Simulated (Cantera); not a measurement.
# Adiabatic ignition

An adiabatic, constant-pressure homogeneous reactor starts with CH4 : C2H6 : O2 : N2 = 1 : 0.031 : 1 : 3.78 (molar parts), equivalence ratio 2.1, at 1250 K and 1.78 atm.

Cantera simulation using GRI-Mech 3.0 (53 species, 325 reactions); the numbers are that mechanism's predictions, not measurements.

```
t (s)     T (K)     x CH4   x C2H6     x O2    x H2O2      x NO   x CH2CO     x NO2
--------  -----  --------  -------  -------  --------  --------  --------  --------
3.00e-6    1250     0.172  0.00533    0.172  8.76e-11    <1e-12    <1e-12    <1e-12
1.03e-5    1250     0.172  0.00533    0.172   1.02e-9    <1e-12    <1e-12    <1e-12
3.54e-5    1250     0.172  0.00533    0.172   1.18e-8    <1e-12    <1e-12    <1e-12
0.000122   1250     0.172  0.00533    0.172   1.25e-7    <1e-12  2.31e-11    <1e-12
0.000418   1250     0.172  0.00532    0.172   7.29e-7    <1e-12   3.81e-9    <1e-12
0.00144    1251     0.172  0.00527    0.172   1.30e-6    <1e-12   2.24e-7    <1e-12
0.00493    1261     0.169  0.00510    0.170   4.40e-6    <1e-12   8.44e-6    <1e-12
0.0169     2259  3.98e-10   <1e-12  6.37e-7  5.04e-10  0.000125    <1e-12  3.42e-10
0.0582     2259  2.15e-10   <1e-12  6.43e-7  5.08e-10   3.75e-5    <1e-12  1.04e-10
0.200      2260  2.12e-10   <1e-12  6.44e-7  5.09e-10   2.15e-5    <1e-12  5.94e-11
```
x: mole fraction; the columns are a selection and need not sum to one.

time of steepest temperature rise: 9.40 ms
temperature at 0.200 s: 2260 K
equilibrium temperature: 2260 K
x(CH4) at 0.200 s: 2.12e-10 (gas-phase equilibrium 2.41e-10)
x(C2H6) at 0.200 s: <1e-12 (gas-phase equilibrium <1e-12)
x(O2) at 0.200 s: 6.44e-7 (gas-phase equilibrium 6.44e-7)
